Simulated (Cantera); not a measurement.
A perfectly stirred reactor is fed with C2H6 : O2 : N2 = 1 : 9 : 26.3 (molar parts), at 6.20 bar; it is adiabatic with a 325 K inlet, and is followed from long to short residence time, starting on the burning branch (τ in s: 0.17, 0.065, 0.025, 0.0097, 0.0038, 0.0015, 0.00056, 0.00022, 8.5e-05, 3.3e-05, 1.3e-05).

Computed with Cantera and GRI-Mech 3.0 (53 species, 325 reactions).

Q: Predict: blow-out, bracketed by the residence times tried; x(C2H6) at τ = 0.170 s; x(O2) at τ = 0.170 s; x(CO) at τ = 0.170 s; x(CH4) at τ = 0.170 s; x(C2H6) at τ = 1.50 ms; x(O2) at τ = 1.50 ms.

A: 
```
Property                                                                       Value
------------------------------------------------  ----------------------------------
blow-out, bracketed by the residence times tried  burning at 9.70 ms, out at 3.80 ms
x(C2H6) at τ = 0.170 s                                                       2.56e-6
x(O2) at τ = 0.170 s                                                           0.150
x(CO) at τ = 0.170 s                                                        0.000204
x(CH4) at τ = 0.170 s                                                        1.45e-7
x(C2H6) at τ = 1.50 ms                                                        0.0275
x(O2) at τ = 1.50 ms                                                           0.248
```
